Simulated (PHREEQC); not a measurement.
0.05 mol of Barite (BaSO4) is brought to equilibrium with 1 kg of water holding 0.1 mol/kgw NaCl, at 25 °C, the pH being set by adding NaOH or HCl. Oxygen alone is held at its pressure in air (log pO2 = -0.68). The system is closed to CO2. Solids allowed: Barite. Others were left out.

The numbers come from PHREEQC with the ion-association model, phreeqc.dat.

| pH | dissolved Ba (mol/kgw) | dissolved S (mol/kgw) | BaOH+ (mol/kgw) |
|---|---|---|---|
| 3 | 3.64e-5 | 3.64e-5 | 0 |
| 3.5 | 3.58e-5 | 3.58e-5 | 0 |
| 4 | 3.56e-5 | 3.56e-5 | 0 |
| 4.5 | 3.56e-5 | 3.56e-5 | 1.75e-14 |
| 5 | 3.55e-5 | 3.55e-5 | 5.55e-14 |
| 5.5 | 3.55e-5 | 3.55e-5 | 1.75e-13 |
| 6 | 3.55e-5 | 3.55e-5 | 5.55e-13 |
| 6.5 | 3.55e-5 | 3.55e-5 | 1.75e-12 |
| 7 | 3.55e-5 | 3.55e-5 | 5.55e-12 |
| 7.5 | 3.55e-5 | 3.55e-5 | 1.75e-11 |
| 8 | 3.55e-5 | 3.55e-5 | 5.54e-11 |
| 8.5 | 3.55e-5 | 3.55e-5 | 1.75e-10 |
| 9 | 3.55e-5 | 3.55e-5 | 5.54e-10 |
| 9.5 | 3.55e-5 | 3.55e-5 | 1.75e-9 |
| 10 | 3.56e-5 | 3.56e-5 | 5.55e-9 |
| 10.5 | 3.56e-5 | 3.56e-5 | 1.75e-8 |
| 11 | 3.57e-5 | 3.57e-5 | 5.55e-8 |
| 11.5 | 3.62e-5 | 3.62e-5 | 1.76e-7 |
| 12 | 3.76e-5 | 3.76e-5 | 5.59e-7 |
| 12.5 | 4.19e-5 | 4.19e-5 | 1.80e-6 |
| 13 | 5.47e-5 | 5.47e-5 | 5.99e-6 |

Species that the database lacks are ignored.
